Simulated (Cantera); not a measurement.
**Gas-phase reforming**

An isothermal, constant-pressure homogeneous reactor starts with 18.5 % CH4, 81.5 % CO2, at 2148 K and 5.00 bar.

Detailed kinetics in Cantera: GRI-Mech 3.0 (53 species, 325 reactions).

```json
[
 {"t (s)": "0.000400", "x CH4": "0.00241", "x CO2": "0.334", "x H": "0.000406", "x H2O2": "1.88e-9", "x HO2": "1.62e-9", "x HCO": "6.19e-7", "x CH2CO": "0.000123"},
 {"t (s)": "0.000804", "x CH4": "0.00148", "x CO2": "0.287", "x H": "0.000436", "x H2O2": "1.37e-9", "x HO2": "1.10e-9", "x HCO": "4.11e-7", "x CH2CO": "4.17e-5"},
 {"t (s)": "0.00162", "x CH4": "0.000312", "x CO2": "0.263", "x H": "0.000451", "x H2O2": "1.16e-9", "x HO2": "9.36e-10", "x HCO": "2.99e-7", "x CH2CO": "5.01e-6"},
 {"t (s)": "0.00325", "x CH4": "2.15e-6", "x CO2": "0.260", "x H": "0.000495", "x H2O2": "1.34e-9", "x HO2": "1.11e-9", "x HCO": "3.02e-7", "x CH2CO": "3.29e-8"},
 {"t (s)": "0.00652", "x CH4": "4.11e-10", "x CO2": "0.260", "x H": "0.000499", "x H2O2": "1.36e-9", "x HO2": "1.13e-9", "x HCO": "3.04e-7", "x CH2CO": "2.25e-12"},
 {"t (s)": "0.0131", "x CH4": "3.82e-10", "x CO2": "0.260", "x H": "0.000499", "x H2O2": "1.36e-9", "x HO2": "1.13e-9", "x HCO": "3.04e-7", "x CH2CO": "1.81e-12"},
 {"t (s)": "0.0263", "x CH4": "3.82e-10", "x CO2": "0.260", "x H": "0.000499", "x H2O2": "1.36e-9", "x HO2": "1.13e-9", "x HCO": "3.04e-7", "x CH2CO": "1.81e-12"},
 {"t (s)": "0.0529", "x CH4": "3.82e-10", "x CO2": "0.260", "x H": "0.000499", "x H2O2": "1.36e-9", "x HO2": "1.13e-9", "x HCO": "3.04e-7", "x CH2CO": "1.81e-12"},
 {"t (s)": "0.106", "x CH4": "3.82e-10", "x CO2": "0.260", "x H": "0.000499", "x H2O2": "1.36e-9", "x HO2": "1.13e-9", "x HCO": "3.04e-7", "x CH2CO": "1.81e-12"},
 {"t (s)": "0.214", "x CH4": "3.82e-10", "x CO2": "0.260", "x H": "0.000499", "x H2O2": "1.36e-9", "x HO2": "1.13e-9", "x HCO": "3.04e-7", "x CH2CO": "1.81e-12"},
 {"t (s)": "0.429", "x CH4": "3.82e-10", "x CO2": "0.260", "x H": "0.000499", "x H2O2": "1.36e-9", "x HO2": "1.13e-9", "x HCO": "3.04e-7", "x CH2CO": "1.81e-12"},
 {"t (s)": "0.863", "x CH4": "3.82e-10", "x CO2": "0.260", "x H": "0.000499", "x H2O2": "1.36e-9", "x HO2": "1.13e-9", "x HCO": "3.04e-7", "x CH2CO": "1.81e-12"},
 {"t (s)": "1.73", "x CH4": "3.82e-10", "x CO2": "0.260", "x H": "0.000499", "x H2O2": "1.36e-9", "x HO2": "1.13e-9", "x HCO": "3.04e-7", "x CH2CO": "1.81e-12"},
 {"t (s)": "3.48", "x CH4": "3.82e-10", "x CO2": "0.260", "x H": "0.000499", "x H2O2": "1.36e-9", "x HO2": "1.13e-9", "x HCO": "3.04e-7", "x CH2CO": "1.81e-12"},
 {"t (s)": "7.00", "x CH4": "3.82e-10", "x CO2": "0.260", "x H": "0.000499", "x H2O2": "1.36e-9", "x HO2": "1.13e-9", "x HCO": "3.04e-7", "x CH2CO": "1.81e-12"}
]
```
x: mole fraction; the columns are a selection and need not sum to one.

Equilibrium at this temperature and pressure: CH4 4.08e-10, CO2 0.260, H 0.000499, H2O2 1.36e-9, HO2 1.13e-9, HCO 3.04e-7, CH2CO 1.91e-12 (gas phase only).
